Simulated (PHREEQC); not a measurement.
Predominance of Fe at 10 °C: total Fe 0.0002 mol/kgw, S(6) 0.0067, in an inert sodium salt; pH is set by adding NaOH or an inert acid, and the ionic strength runs from 0.028 to 0.53 mol/kgw over the map. No CO2 enters from the air. The second axis is log10 of total P in mol/kgw; Fe is present as Fe(3), under 0.21 atm of O2. Only these solids could form: Hematite, Strengite, Jarosite-Na.  Each point names the form that holds most of the Fe.

Computed with PHREEQC (ion-association model, wateq4f.dat).

```
log total P | pH from 1 to 13 in steps of 0.75
  -1.2 | c b b b a a a a a a a a a a a a a
 -1.53 | c b b b a a a a a a a a a a a a a
 -1.87 | c b b a a a a a a a a a a a a a a
  -2.2 | c b b a a a a a a a a a a a a a a
 -2.53 | c b a a a a a a a a a a a a a a a
 -2.87 | c b a a a a a a a a a a a a a a a
  -3.2 | c a a a a a a a a a a a a a a a a
 -3.53 | c a a a a a a a a a a a a a a a a
 -3.87 | d a a a a a a a a a a a a a a a a
  -4.2 | d a a a a a a a a a a a a a a a a
 -4.53 | d a a a a a a a a a a a a a a a a
 -4.87 | d a a a a a a a a a a a a a a a a
  -5.2 | d a a a a a a a a a a a a a a a a
```

Key: a = Hematite (solid), b = Strengite (solid), c = FeH2PO4+2, d = Fe+3.

Phases and species missing from the database can't appear, and slow reactions may keep a real system off this map. H3PO4, which wateq4f.dat lacks, is added to it with the constant of phreeqc.dat. At this temperature some constants are extrapolated from 25 °C, and those without enthalpy data are left unchanged.
